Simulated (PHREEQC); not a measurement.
Model water analysis in mg/L, 20 °C, pH 3.97, pe 12.6:

```
constituent               mg/L
-----------------------  -----
Na                         307
K                         39.9
Ca                        93.1
Mg                         349
Cl                         601
S(6) as SO4               1560
Zn                       0.905
O(0) (dissolved oxygen)  0.251
Cu(2)                    0.435
```

Cl is adjusted to close the charge balance.
Valence states are taken as typed.

The numbers come from PHREEQC with the ion-association model, wateq4f.dat.

Task: Give the saturation index SI = log(IAP/K) of Goslarite (ZnSO4:7H2O), Halite (NaCl), Chalcanthite (CuSO4:5H2O), Epsomite (MgSO4:7H2O), Tenorite (CuO), Mirabilite (Na2SO4:10H2O), before anything precipitates. Which could form?

Result: Goslarite -5.71; Halite -5.45; Chalcanthite -5.32; Epsomite -2.49; Tenorite -5.53; Mirabilite -4.92. All of them are undersaturated. (pH 3.97.)
